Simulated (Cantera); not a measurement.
Cantera run:

```python
import numpy as np
import cantera as ct

gas_names = """
    OH H2O
""".split()
cond_names = """
    VO(s) VO(L) V2O3(s) V2O3(L)
""".split()


# ... load() reads the species with a 1 bar reference pressure and builds the phases ...
species = {s.name: s for s in load("nasa_gas.yaml", gas_names) + load("nasa_condensed.yaml", cond_names)}
# Each term lists the table entries of one substance; the one whose range holds T is used.
reactions = {
    '2 OH(g) + 2 VO = H2O(g) + V2O3':
        [(-2, ['OH']), (-2, ['VO(s)', 'VO(L)']), (1, ['H2O']), (1, ['V2O3(s)', 'V2O3(L)'])],
}


def pick(names, T):
    return next(species[n] for n in names if species[n].thermo.min_temp <= T <= species[n].thermo.max_temp)


results = []
for label, terms in reactions.items():
    print(label)
    print("     T/K   dH/kJ  dS/(J/K)   dG/kJ   log10 K")
    for T in [300, 1375, 1425, 1475, 1525, 1575, 1625]:
        used = [(nu, pick(names, T)) for nu, names in terms]
        dH = sum(nu * s.thermo.h(T) for nu, s in used) / 1e6
        dS = sum(nu * s.thermo.s(T) for nu, s in used) / 1e3
        dG = dH - T * dS / 1e3
        logK = -dG * 1e6 / (ct.gas_constant * T * np.log(10))
        results.append((label, T, dH, dS, dG, logK, [s.name for _, s in used]))
        print(f"{T:8g} {dH:8.1f} {dS:8.1f} {dG:8.1f} {logK:8.2f}")
```

It prints:

```
2 OH(g) + 2 VO = H2O(g) + V2O3
     T/K   dH/kJ  dS/(J/K)   dG/kJ   log10 K
     300   -675.8   -158.7   -628.2   109.37
    1375   -679.6   -165.2   -452.4    17.19
    1425   -679.8   -165.3   -444.2    16.28
    1475   -679.9   -165.4   -435.9    15.44
    1525   -680.0   -165.5   -427.6    14.65
    1575   -680.1   -165.6   -419.4    13.91
    1625   -680.2   -165.6   -411.1    13.21
```

Cantera with NASA thermochemical tables; ideal gases at 1 bar, condensed phases pure. VO: taken at fixed stoichiometry. Condensed species are held in their standard states even where they would react or evaporate.
